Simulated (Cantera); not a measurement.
Feed: 1 mol CCl4, 0.019 mol CH4, held at 1.00 bar.

These are equilibrium values from Cantera (NASA tables, ideal gas, pure condensed phases), not measurements of a reactor. Candidate condensed phases: C, C6H6, C7H8, C8H18; 91 gas species. The tables' values for CCl are old estimates; treat these amounts as uncertain. The numbers say what is thermodynamically allowed, not how fast it happens. All values below are at 2673 K.

Base state: Cl 0.945, Cl2 0.0344, HCl 0.0196, C2Cl2 0.000546, CCl2 7.96e-5, H 3.80e-5, CCl 1.11e-5 (mole fractions); condensed: C(graphite).

### Question
What changes in the equilibrium state with this change: CCl4 replaced by CH3Cl?

### Answer
| species | before | after |
|---|---|---|
| H2 | 5.49e-7 | 0.478 |
| HCl | 0.0196 | 0.453 |
| H | 3.80e-5 | 0.0354 |
| Cl | 0.945 | 0.0234 |
| C2H2 (acetylene) | 1.17e-8 | 0.0102 |
| Cl2 | 0.0344 | 2.10e-5 |
| C4H2 | <1e-9 | 9.06e-5 |
| CH3 | <1e-9 | 3.38e-5 |
| CH4 | <1e-9 | 2.64e-5 |
| C(graphite), mol | 1.01 | 0.974 |
